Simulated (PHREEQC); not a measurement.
Part of a PHREEQC output (ion-association model, wateq4f.dat) (species under 1e-09 mol/kgw left out):

```
Initial solution 1.

-----------------------------Solution composition------------------------------

	Elements           Molality       Moles

	K                 1.400e-03   1.400e-03
	N(5)              1.640e-03   1.640e-03
	Na                1.160e-04   1.160e-04
	Pb                1.200e-04   1.200e-04
	S(6)              5.800e-05   5.800e-05

----------------------------Description of solution----------------------------

                                       pH  =   5.867      Charge balance
                                       pe  =   4.000
                        Activity of water  =   1.000
                 Ionic strength (mol/kgw)  =   1.918e-03
                       Mass of water (kg)  =   1.000e+00
                 Total alkalinity (eq/kg)  =   3.905e-19
                       Temperature (°C)  =  25.00
                  Electrical balance (eq)  =   1.767e-17
 Percent error, 100*(Cat-|An|)/(Cat+|An|)  =   0.00
                               Iterations  =   6
                                  Total H  = 1.110124e+02
                                  Total O  = 5.551137e+01

----------------------------Distribution of species----------------------------

                                               Log       Log       Log    mole V
   Species          Molality    Activity  Molality  Activity     Gamma  cm³/mol

   H+              1.421e-06   1.357e-06    -5.847    -5.867    -0.020      0.00
   OH-             7.744e-09   7.374e-09    -8.111    -8.132    -0.021     (0)
   H2O             5.551e+01   9.999e-01     1.744    -0.000     0.000     18.07
K             1.400e-03
   K+              1.400e-03   1.333e-03    -2.854    -2.875    -0.021     (0)
   KSO4-           4.468e-07   4.260e-07    -6.350    -6.371    -0.021     (0)
N(5)          1.640e-03
   NO3-            1.638e-03   1.559e-03    -2.786    -2.807    -0.021     (0)
   PbNO3+          2.270e-06   2.163e-06    -5.644    -5.665    -0.021     (0)
Na            1.160e-04
   Na+             1.160e-04   1.105e-04    -3.936    -3.957    -0.021     (0)
   NaSO4-          2.642e-08   2.519e-08    -7.578    -7.599    -0.021     (0)
Pb            1.200e-04
   Pb+2            1.139e-04   9.379e-05    -3.943    -4.028    -0.084     (0)
   PbSO4           2.398e-06   2.399e-06    -5.620    -5.620     0.000     (0)
   PbNO3+          2.270e-06   2.163e-06    -5.644    -5.665    -0.021     (0)
   PbOH+           1.414e-06   1.347e-06    -5.850    -5.871    -0.021     (0)
   Pb2OH+3         4.380e-09   2.828e-09    -8.359    -8.548    -0.190     (0)
S(6)          5.800e-05
   SO4-2           5.512e-05   4.549e-05    -4.259    -4.342    -0.083     (0)
   PbSO4           2.398e-06   2.399e-06    -5.620    -5.620     0.000     (0)
   KSO4-           4.468e-07   4.260e-07    -6.350    -6.371    -0.021     (0)
   NaSO4-          2.642e-08   2.519e-08    -7.578    -7.599    -0.021     (0)
   HSO4-           6.301e-09   6.004e-09    -8.201    -8.222    -0.021     (0)

------------------------------Saturation indices-------------------------------

  Phase               SI** log IAP   log K(298 K,   1 atm)

  Anglesite        -0.58     -8.37   -7.79  PbSO4
  H2(g)           -19.73    -22.88   -3.15  H2
  H2O(g)           -1.51     -0.00    1.51  H2O
  Larnakite        -0.38     -0.66   -0.28  PbO:PbSO4
  Litharge         -5.01      7.71   12.72  PbO
  Massicot         -5.20      7.71   12.91  PbO
  Minium          -30.84     42.85   73.69  Pb3O4
  Mirabilite      -11.14    -12.26   -1.11  Na2SO4:10H2O
  O2(g)           -43.72    -46.61   -2.89  O2
  Pb(OH)2          -0.44      7.71    8.15  Pb(OH)2
  Pb2O(OH)2       -10.79     15.41   26.20  PbO:Pb(OH)2
  Pb2O3           -25.89     35.15   61.04  Pb2O3
  Pb3O2SO4         -3.36      7.04   10.40  PbSO4:2PbO
  Pb4(OH)6SO4      -6.35     14.75   21.10  Pb4(OH)6SO4
  Pb4O3SO4         -7.35     14.75   22.10  PbSO4:3PbO
  PbMetal         -16.30    -12.03    4.27  Pb
  PbO:0.3H2O       -5.27      7.71   12.98  PbO:0.33H2O
  Plattnerite     -21.86     27.44   49.30  PbO2
  Thenardite      -12.08    -12.26   -0.18  Na2SO4

**For a gas, SI = log10(fugacity). Fugacity = pressure * phi / 1 atm.
  For ideal gases, phi = 1.
```

**Question.** What share of the Pb does its main species hold, and what mean charge does dissolved Pb carry?

**Answer.** Pb+2 holds 95 % of the Pb; over all its species the charge per Pb is 1.93.

Precipitation was switched off in this run. Rows of some solids may be left out of the saturation table. The pe isn't typed and stays at its default of 4, so the indices of metals, sulfur and redox gases mean little.
